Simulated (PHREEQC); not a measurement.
PHREEQC input (ion-association model, wateq4f.dat):

```
SOLUTION 1
  temp 20
  units mol/kgw
  pH 7 charge
  S(-2) 0.0024
  Na 0.2248
  Cl 0.22
END
```

Output (species under 1e-12 mol/kgw left out):

```
Initial solution 1.

-----------------------------Solution composition------------------------------

	Elements           Molality       Moles

	Cl                2.200e-01   2.200e-01
	Na                2.248e-01   2.248e-01
	S(-2)             2.400e-03   2.400e-03

----------------------------Description of solution----------------------------

                                       pH  =  11.376      Charge balance
                                       pe  =   4.000
                        Activity of water  =   0.992
                 Ionic strength (mol/kgw)  =   2.249e-01
                       Mass of water (kg)  =   1.000e+00
                 Total alkalinity (eq/kg)  =   4.800e-03
                       Temperature (°C)  =  20.00
                  Electrical balance (eq)  =  -1.949e-13
 Percent error, 100*(Cat-|An|)/(Cat+|An|)  =  -0.00
                               Iterations  =   8
                                  Total H  = 1.110170e+02
                                  Total O  = 5.550850e+01

----------------------------Distribution of species----------------------------

                                               Log       Log       Log    mole V
   Species          Molality    Activity  Molality  Activity     Gamma  cm³/mol

   OH-             2.288e-03   1.600e-03    -2.641    -2.796    -0.155     (0)
   H+              5.302e-12   4.211e-12   -11.276   -11.376    -0.100      0.00
   H2O             5.551e+01   9.924e-01     1.744    -0.003     0.000     18.05
Cl            2.200e-01
   Cl-             2.200e-01   1.550e-01    -0.658    -0.810    -0.152     (0)
Na            2.248e-01
   Na+             2.248e-01   1.662e-01    -0.648    -0.779    -0.131     (0)
S(-2)         2.400e-03
   HS-             2.288e-03   1.600e-03    -2.641    -2.796    -0.155     (0)
   S-2             1.123e-04   3.239e-05    -3.950    -4.490    -0.540     (0)
   H2S             6.545e-08   6.893e-08    -7.184    -7.162     0.022     (0)

------------------------------Saturation indices-------------------------------

  Phase               SI** log IAP   log K(293 K,   1 atm)

  H2(g)           -30.75    -33.88   -3.13  H2
  H2O(g)           -1.64     -0.00    1.64  H2O
  H2S(g)           -6.22     -7.16   -0.94  H2S
  Halite           -3.16     -1.59    1.57  NaCl
  O2(g)           -23.42    -26.27   -2.85  O2
  Sulfur           18.64      3.51  -15.12  S

**For a gas, SI = log10(fugacity). Fugacity = pressure * phi / 1 atm.
  For ideal gases, phi = 1.
```

No solid was allowed to form. The polysulfide entries of wateq4f.dat were taken out for this run. Rows of some solids may be left out of the saturation table. The pe isn't typed and stays at its default of 4, so the indices of metals, sulfur and redox gases mean little.
